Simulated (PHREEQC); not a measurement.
Predominance of Fe at 40 °C: total Fe 3e-05 mol/kgw, in an inert sodium salt; pH is set by adding NaOH or an inert acid, and the ionic strength runs from 0.10 to 0.42 mol/kgw over the map. No CO2 enters from the air. The second axis is log10 of total P in mol/kgw; Fe is present as Fe(3), under 0.21 atm of O2. Solids allowed: Goethite, Strengite. Others were left out.  Each point names the form that holds most of the Fe.

Model: ion-association model, wateq4f.dat, run in PHREEQC.

```
log total P | pH from 1 to 9 in steps of 0.5
  -1.2 | C C B B B B B A A A A A A A A A A
 -1.53 | C C B B B B A A A A A A A A A A A
 -1.87 | C C B B B B A A A A A A A A A A A
  -2.2 | C C B B B A A A A A A A A A A A A
 -2.53 | C C B B A A A A A A A A A A A A A
 -2.87 | C C B A A A A A A A A A A A A A A
  -3.2 | C C A A A A A A A A A A A A A A A
 -3.53 | C C A A A A A A A A A A A A A A A
 -3.87 | D C A A A A A A A A A A A A A A A
  -4.2 | D A A A A A A A A A A A A A A A A
 -4.53 | D A A A A A A A A A A A A A A A A
 -4.87 | D A A A A A A A A A A A A A A A A
  -5.2 | D A A A A A A A A A A A A A A A A
```

Key: A = Goethite (solid), B = Strengite (solid), C = FeH2PO4+2, D = Fe+3.

Phases and species missing from the database can't appear, and slow reactions may keep a real system off this map. H3PO4, which wateq4f.dat lacks, is added to it with the constant of phreeqc.dat. Constants without temperature data keep their 25 °C values here.
